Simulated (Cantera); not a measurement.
Feed: 1 mol SiC, 0.034 mol O2, 460 mol N2, held at 10000 Pa.

Equilibrium computed with Cantera from the NASA thermochemical tables; the gas is ideal and each condensed phase is pure. Candidate condensed phases: C, Si, SiC, SiO2, Si2N2O, Si3N4; 34 gas species. Mutual solubility and eutectic melting of coexisting phases are not modelled. Kinetics and transport are ignored. All values below are at 1750 K.

Base state: N2 1.000, CO 0.000126, SiO 2.14e-5 (mole fractions); condensed: SiC(s) + Si3N4(s).

What changes in the equilibrium state with this change: 0.69 mol CH4 added?


```json
[
 {"species": "N2", "before": "1.000", "after": "0.997"},
 {"species": "H2", "before": "0", "after": "0.00284"},
 {"species": "HCN", "before": "0", "after": "0.000254"},
 {"species": "SiO", "before": "2.14e-5", "after": "7.03e-7"},
 {"species": "H", "before": "0", "after": "3.92e-5"},
 {"species": "CO", "before": "0.000126", "after": "0.000147"},
 {"species": "SiC(s), mol", "before": "0.942", "after": "1.000"},
 {"species": "Si3N4(s), mol", "before": "0.0158", "after": "0"},
 {"species": "C(graphite), mol", "before": "0", "after": "0.501"}
]
```
Further candidate phases: C6H6, C7H8, C8H18, H2O.
